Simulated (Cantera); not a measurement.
An adiabatic, constant-pressure homogeneous reactor starts with 1.27 % C2H4, 20.7 % O2, 78.0 % N2, equivalence ratio 0.18, at 1650 K and 0.680 bar.

Model: GRI-Mech 3.0 (53 species, 325 reactions), integrated in Cantera. GRI-Mech 3.0 was tuned for natural gas; its chemistry of ethylene as a main component is partial and can be far from experiment.

Q: Predict: time of steepest temperature rise; temperature at 3.00 s; equilibrium temperature; x(O2) at 3.00 s; x(NO) at 3.00 s; x(O) at 3.00 s.

A: 
```
Quantity                                                               Value
---------------------------------  -----------------------------------------
time of steepest temperature rise                                    53.4 µs
temperature at 3.00 s                                                 2073 K
equilibrium temperature                                               2072 K
x(O2) at 3.00 s                          0.165 (gas-phase equilibrium 0.165)
x(NO) at 3.00 s                      0.00757 (gas-phase equilibrium 0.00818)
x(O) at 3.00 s                     0.000571 (gas-phase equilibrium 0.000565)
```
